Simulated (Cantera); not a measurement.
A freely propagating, adiabatic, planar premixed flame of C2H4 : O2 : N2 = 1 : 2 : 5.6 (molar parts), equivalence ratio 1.5, unburnt at 500 K and 200000 Pa; mixture-averaged transport, grid criteria slope 0.08 and curve 0.16, no radiation.

Computed with Cantera and GRI-Mech 3.0 (53 species, 325 reactions). GRI-Mech 3.0 was tuned for natural gas; its chemistry of ethylene as a main component is partial and can be far from experiment. Burning velocities carry a grid error of a few per cent, more on coarse grids.

x: mole fraction of selected species; z is measured from the peak of heat release.

```tsv
z (mm)	T (K)	u (m/s)	x C2H4	x O2	x HO2	x CH2	x CH2O	x O
-0.301	500	2.25	0.116	0.232	5.03e-8	<1e-8	1.52e-8	<1e-8
-0.200	500	2.25	0.116	0.232	9.65e-7	<1e-8	4.11e-7	<1e-8
-0.150	501	2.26	0.116	0.231	5.69e-6	<1e-8	2.96e-6	<1e-8
-0.100	513	2.33	0.115	0.229	6.19e-5	<1e-8	4.57e-5	1.76e-8
-0.0501	753	3.51	0.103	0.205	0.000911	3.64e-7	0.00138	5.50e-6
-0.0250	1207	5.79	0.0739	0.159	0.00136	1.58e-5	0.00322	0.000114
0	1690	8.39	0.0337	0.101	0.000743	0.000106	0.00207	0.000537
0.0250	2035	10.3	0.00840	0.0574	0.000163	0.000269	0.000704	0.000867
0.0501	2247	11.5	0.00117	0.0304	3.39e-5	0.000277	0.000293	0.00113
0.100	2407	12.4	1.01e-5	0.00862	3.97e-6	7.17e-5	5.52e-5	0.00148
0.200	2453	12.5	<1e-8	0.00192	1.04e-6	1.18e-6	8.69e-7	0.00147
0.401	2476	12.6	<1e-8	[?]	[?]	<1e-8	<1e-8	[?]
0.801	2503	12.7	<1e-8	[?]	[?]	<1e-8	<1e-8	[?]
```

### Question
Complete the blanks.

### Answer

- 0.401, x O2: 0.00120
- 0.401, x HO2: 7.45e-7
- 0.401, x O: 0.00122
- 0.801, x O2: 0.000899
- 0.801, x HO2: 5.76e-7
- 0.801, x O: 0.000914
